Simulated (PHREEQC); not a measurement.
Part of a PHREEQC output (ion-association model, wateq4f.dat) (species under 1e-09 mol/kgw left out):

```
Initial solution 1.

-----------------------------Solution composition------------------------------

	Elements           Molality       Moles

	As(3)             5.700e-03   5.700e-03
	Cl                1.800e-01   1.800e-01
	Na                5.700e-03   5.700e-03

----------------------------Description of solution----------------------------

                                       pH  =   0.856      Charge balance
                                       pe  =   4.000
                        Activity of water  =   0.994
                 Ionic strength (mol/kgw)  =   1.800e-01
                       Mass of water (kg)  =   1.000e+00
                 Total alkalinity (eq/kg)  =  -1.743e-01
                       Temperature (°C)  =  25.00
                  Electrical balance (eq)  =   4.405e-12
 Percent error, 100*(Cat-|An|)/(Cat+|An|)  =   0.00
                               Iterations  =   7
                                  Total H  = 1.112038e+02
                                  Total O  = 5.552332e+01

----------------------------Distribution of species----------------------------

                                               Log       Log       Log    mole V
   Species          Molality    Activity  Molality  Activity     Gamma  cm³/mol

   H+              1.738e-01   1.393e-01    -0.760    -0.856    -0.096      0.00
   H2O             5.551e+01   9.938e-01     1.744    -0.003     0.000     18.07
As(3)         5.700e-03
   H3AsO3          5.202e-03   5.422e-03    -2.284    -2.266     0.018     (0)
   H4AsO3+         4.984e-04   3.743e-04    -3.302    -3.427    -0.124     (0)
Cl            1.800e-01
   Cl-             1.800e-01   1.296e-01    -0.745    -0.887    -0.143     (0)
Na            5.700e-03
   Na+             5.700e-03   4.270e-03    -2.244    -2.370    -0.125     (0)

------------------------------Saturation indices-------------------------------

  Phase               SI** log IAP   log K(298 K,   1 atm)

  Arsenolite       -3.14     -4.52   -1.38  As2O3
  As_native        -4.29    -16.83  -12.53  As
  Claudetite       -3.18     -4.52   -1.34  As2O3
  H2(g)            -9.71    -12.86   -3.15  H2
  H2O(g)           -1.51     -0.00    1.51  H2O
  Halite           -4.84     -3.26    1.58  NaCl
  O2(g)           -63.77    -66.66   -2.89  O2

**For a gas, SI = log10(fugacity). Fugacity = pressure * phi / 1 atm.
  For ideal gases, phi = 1.
```

Question: What share of the As does its main species hold, and what mean charge does dissolved As carry?

Answer: H3AsO3 holds 91 % of the As; over all its species the charge per As is 0.09.

Precipitation was switched off in this run. Rows of some solids may be left out of the saturation table. The pe isn't typed and stays at its default of 4, so the indices of metals, sulfur and redox gases mean little.
